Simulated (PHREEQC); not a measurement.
PHREEQC input (ion-association model, wateq4f.dat):

```
SOLUTION 1
  temp 70
  units mol/kgw
  pH 7 charge
  Cl 0.1479
  C(4) 0.012
  Na 0.0199
END
```

Output (species under 1e-08 mol/kgw left out):

```
Initial solution 1.

-----------------------------Solution composition------------------------------

	Elements           Molality       Moles

	C(4)              1.200e-02   1.200e-02
	Cl                1.479e-01   1.479e-01
	Na                1.990e-02   1.990e-02

----------------------------Description of solution----------------------------

                                       pH  =   0.992      Charge balance
                                       pe  =   4.000
                        Activity of water  =   0.995
                 Ionic strength (mol/kgw)  =   1.479e-01
                       Mass of water (kg)  =   1.000e+00
                 Total alkalinity (eq/kg)  =  -1.280e-01
                       Total CO2 (mol/kg)  =   1.200e-02
                       Temperature (°C)  =  70.00
                  Electrical balance (eq)  =  -3.407e-17
 Percent error, 100*(Cat-|An|)/(Cat+|An|)  =  -0.00
                               Iterations  =  10
                                  Total H  = 1.111404e+02
                                  Total O  = 5.553022e+01

----------------------------Distribution of species----------------------------

                                               Log       Log       Log    mole V
   Species          Molality    Activity  Molality  Activity     Gamma  cm³/mol

   H+              1.280e-01   1.019e-01    -0.893    -0.992    -0.099      0.00
   H2O             5.551e+01   9.948e-01     1.744    -0.002     0.000     18.43
C(4)          1.200e-02
   CO2             1.200e-02   1.242e-02    -1.921    -1.906     0.015     (0)
   HCO3-           7.972e-08   5.960e-08    -7.098    -7.225    -0.126     (0)
Cl            1.479e-01
   Cl-             1.479e-01   1.058e-01    -0.830    -0.976    -0.146     (0)
Na            1.990e-02
   Na+             1.990e-02   1.474e-02    -1.701    -1.832    -0.130     (0)

------------------------------Saturation indices-------------------------------

  Phase               SI** log IAP   log K(343 K,   1 atm)

  CO2(g)           -0.06     -1.91   -1.85  CO2
  H2(g)            -9.98    -13.30   -3.32  H2
  H2O(g)           -0.50     -0.00    0.50  H2O
  Halite           -4.48     -2.81    1.67  NaCl
  Nahcolite        -8.87     -9.06   -0.19  NaHCO3
  Natron          -20.25    -20.05    0.20  Na2CO3:10H2O
  O2(g)           -50.07    -53.16   -3.09  O2
  Thermonatrite   -19.88    -20.03   -0.14  Na2CO3:H2O
  Trona           -26.56    -29.08   -2.53  NaHCO3:Na2CO3:2H2O

**For a gas, SI = log10(fugacity). Fugacity = pressure * phi / 1 atm.
  For ideal gases, phi = 1.
```

Precipitation was switched off in this run. At this temperature some constants are extrapolated from 25 °C, and those without enthalpy data are left unchanged. Rows of some solids may be left out of the saturation table. The pe isn't typed and stays at its default of 4, so the indices of metals, sulfur and redox gases mean little. Solids whose constants lack an enthalpy keep their 25 °C log K in the table.
